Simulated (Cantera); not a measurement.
A closed system holds: 1 mol HMDSO, a varied amount of O2, 84 mol N2, at 0.120 Torr.

Equilibrium computed with Cantera from the NASA thermochemical tables; the gas is ideal and each condensed phase is pure. Candidate condensed phases: C, C6H6, C7H8, C8H18, H2O, Si, SiC, SiO2, Si2N2O, Si3N4; 151 gas species. The feed counts by its element totals alone. N2 is the only nitrogen source here; it is nearly inert below about 1500 K, so the nitride shown seldom forms there in practice. Mutual solubility and eutectic melting of coexisting phases are not modelled. The tables hold silica as quartz up to 1696 K and as liquid above; real silica turns to tridymite and cristobalite and melts near 1996 K. Kinetics and transport are ignored.

**Question.** What condenses at these points (T in °C, n(O2) in mol): (1375, 0.79); (1825, 9); (1750, 0.79); (1150, 2.7); (1600, 1.2); (1300, 1.8); (1375, 2.7); (1750, 4)?

**Answer.** 
```
T (°C)  n(O2) in mol  condensed phases  Si condensed (%)
------  ------------  ----------------  ----------------
1375            0.79           C + SiC              99.5
1825               9          gas only               0.0
1750            0.79                 C               0.0
1150             2.7      SiC + Si2N2O              90.3
1600             1.2           C + SiC              89.4
1300             1.8               SiC              84.7
1375             2.7               SiC              39.3
1750               4          gas only               0.0
```
